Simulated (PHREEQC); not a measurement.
**Brine: speciation**

A solution holds 1.1 mol/kgw MgSO4 and 0.23 mol/kgw NaCl, at 55 °C. Closed to the air; pH follows from the charge balance.

The numbers come from PHREEQC with the Pitzer model, pitzer.dat.

### Question
Give the saturation index SI = log(IAP/K) of Epsomite (MgSO4:7H2O), Halite (NaCl), Thenardite (Na2SO4), before anything precipitates. Which could form?

### Answer
Epsomite -1.02; Halite -3.30; Thenardite -2.86. All of them are undersaturated.

Away from 25 °C the constants follow the database's enthalpies or fits; those with neither stay at their 25 °C values.
